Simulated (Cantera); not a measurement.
A Cantera script and what it prints.

```python
import numpy as np
import cantera as ct

gas_names = """
    O2 Br2
""".split()
cond_names = """
    Ca(b) CaBr2(L) CaO(s)
""".split()


# ... load() reads the species with a 1 bar reference pressure and builds the phases ...
species = {s.name: s for s in load("nasa_gas.yaml", gas_names) + load("nasa_condensed.yaml", cond_names)}
T = 1025
g = {n: (s.thermo.h(T) - T * s.thermo.s(T)) / (ct.gas_constant * T * np.log(10)) for n, s in species.items()}
valid = cond_names  # the entries whose range holds T


def stable(la, lb):
    # potentials (over RT ln 10) of the two non-metals from log10 p(O2) and log10 p(Br2) in bar
    mu = {}
    mu["O"] = (g["O2"] + la) / 2
    mu["Br"] = (g["Br2"] + lb) / 2
    cost = {}
    for n in valid:
        c = species[n].composition
        cost[n] = (g[n] - sum(c.get(e, 0) * m for e, m in mu.items())) / c["Ca"]
    return min(cost, key=cost.get)


results = []
for lb in [0, -2, -4, -6, -8, -10, -12, -14, -16, -18, -20, -22]:
    row = [stable(la, lb) for la in [-28, -26.5, -24.9, -23.4, -21.9, -20.4, -18.8, -17.3, -15.8, -14.3, -12.7, -11.2, -9.7, -8.2, -6.6, -5.1, -3.6, -2.1, -0.5, 1]]
    results.append(row)
    print(f"{lb:6.1f}  " + " ".join(f"{valid.index(n):x}" for n in row))
print("key: " + ", ".join(f"{i:x} {n}" for i, n in enumerate(valid)))
```

Result:

```
   0.0  1 1 1 1 1 1 1 1 1 1 1 1 1 1 1 1 1 1 1 1
  -2.0  1 1 1 1 1 1 1 1 1 1 1 1 1 1 1 1 1 1 2 2
  -4.0  1 1 1 1 1 1 1 1 1 1 1 1 1 1 1 1 2 2 2 2
  -6.0  1 1 1 1 1 1 1 1 1 1 1 1 1 2 2 2 2 2 2 2
  -8.0  1 1 1 1 1 1 1 1 1 1 2 2 2 2 2 2 2 2 2 2
 -10.0  1 1 1 1 1 1 1 1 2 2 2 2 2 2 2 2 2 2 2 2
 -12.0  1 1 1 1 1 2 2 2 2 2 2 2 2 2 2 2 2 2 2 2
 -14.0  1 1 1 2 2 2 2 2 2 2 2 2 2 2 2 2 2 2 2 2
 -16.0  2 2 2 2 2 2 2 2 2 2 2 2 2 2 2 2 2 2 2 2
 -18.0  2 2 2 2 2 2 2 2 2 2 2 2 2 2 2 2 2 2 2 2
 -20.0  2 2 2 2 2 2 2 2 2 2 2 2 2 2 2 2 2 2 2 2
 -22.0  2 2 2 2 2 2 2 2 2 2 2 2 2 2 2 2 2 2 2 2
key: 0 Ca(b), 1 CaBr2(L), 2 CaO(s)
```

Cantera with NASA thermochemical tables; ideal gases at 1 bar, condensed phases pure. Not in the tables: oxide halides.
